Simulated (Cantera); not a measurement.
Source: NASA polynomial tables (part measured, part estimated), evaluated in Cantera. Values are per mole of reaction as written; species without (g) are pure solids or liquids, kept so even where they would boil at 1 bar.

B + H₂O₂(g) → HBO₂(g) + H(g), with ΔH° = -206.3 kJ and ΔS° = 114.1 J/K at 300 K.

Problem. How far is the shortcut ΔG° ≈ ΔH°(300 K) − T·ΔS°(300 K) from the full temperature-dependent value at 1548, 1623, 1698, 1773, 1848, 1923, 1998, 2073, 2148, 2223 K?

Solution. 
```tsv
T (K)	shortcut (kJ)	full (kJ)	difference (kJ)	difference in log10 K
1548	-383.0	-388.0	5.0	-0.17
1623	-391.6	-396.8	5.3	-0.17
1698	-400.1	-405.7	5.5	-0.17
1773	-408.7	-414.5	5.8	-0.17
1848	-417.3	-423.3	6.0	-0.17
1923	-425.8	-432.1	6.3	-0.17
1998	-434.4	-440.9	6.5	-0.17
2073	-442.9	-449.6	6.7	-0.17
2148	-451.5	-458.4	6.9	-0.17
2223	-460.1	-467.1	7.0	-0.17
```
The shortcut ignores the heat-capacity change of the reaction.
